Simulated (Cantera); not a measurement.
Cantera with NASA thermochemical tables; ideal gases at 1 bar, condensed phases pure. Values are per mole of reaction as written; species without (g) are pure solids or liquids, kept so even where they would boil at 1 bar.

Problem. Between 300 and 673 K, where is each reaction favourable under standard conditions?
- B + NH4Cl = 2 H2(g) + BN + Cl(g)
- B + 3 NH4Cl = 3 N(g) + 12 H(g) + BCl3(g)

Solution. 
- B + NH4Cl = 2 H2(g) + BN + Cl(g): ΔG° is 83 kJ at 300 K and -42 kJ at 673 K; it changes sign between 523 and 548 K. ΔH° is 179 kJ and ΔS° 328 J/K at 673 K.
- B + 3 NH4Cl = 3 N(g) + 12 H(g) + BCl3(g): ΔG° is 4024 kJ at 300 K and 3332 kJ at 673 K; it stays positive (K < 1). ΔH° is 4589 kJ and ΔS° 1868 J/K at 673 K.
